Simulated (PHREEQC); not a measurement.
Predominance of Mn at 25 °C: total Mn 3e-06 mol/kgw, in an inert sodium salt; pH is set by adding NaOH or an inert acid, and the ionic strength runs from 0.010 to 0.41 mol/kgw over the map. No CO2 enters from the air. The second axis is log10 of total C(4) in mol/kgw; Mn is present as Mn(2), closed to oxygen. Solids allowed: Rhodochrosite, Pyrochroite. Others were left out.  Each point names the form that holds most of the Mn.

All values are PHREEQC results (ion-association model, wateq4f.dat), not measurements.

At log total C(4) = -4, how does the predominant form change with pH (grid from 2 to 12, step 0.62)?

Mn+2 at pH 2 to 8.88; Rhodochrosite (solid) at pH 9.5 to 10.75; Pyrochroite (solid) at pH 11.38 to 12.

At log total C(4) = -6.5, how does the predominant form change with pH (grid from 2 to 12, step 0.62)?

Mn+2 at pH 2 to 10.12; Pyrochroite (solid) at pH 10.75 to 12.

Phases and species missing from the database can't appear, and slow reactions may keep a real system off this map.
